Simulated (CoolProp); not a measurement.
CHF3 (R23) at 412.54 K and 2.04 MPa flows at 8 m/s in a round tube of 6 mm bore and 45 µm roughness, fully developed (64/Re and Nu = 3.66 if laminar; Colebrook and Gnielinski if turbulent). Each further row changes one setting.

Computed with CoolProp (reference Helmholtz-energy equation of state, Penoncello 2003).

```json
[
 {"case": "as stated", "Reynolds number": "104000", "Darcy friction factor": "0.0352", "pressure drop (Pa/m)": "?", "heat-transfer coefficient (W/(m² K))": "?", "mass flow (kg/h)": "35.6"},
 {"case": "velocity 16 m/s", "Reynolds number": "207000", "Darcy friction factor": "?", "pressure drop (Pa/m)": "32500", "heat-transfer coefficient (W/(m² K))": "?", "mass flow (kg/h)": "71.2"},
 {"case": "diameter 12 mm", "Reynolds number": "207000", "Darcy friction factor": "0.0284", "pressure drop (Pa/m)": "3320", "heat-transfer coefficient (W/(m² K))": "1250", "mass flow (kg/h)": "142"}
]
```

Task: What belongs in the gaps?

Result: 
- as stated, pressure drop (Pa/m): 8200
- as stated, heat-transfer coefficient (W/(m² K)): 1550
- velocity 16 m/s, Darcy friction factor: 0.0348
- velocity 16 m/s, heat-transfer coefficient (W/(m² K)): 3080

Viscosity comes from a separate model (Shan 2000). Thermal conductivity comes from a separate model (Shan 2000).
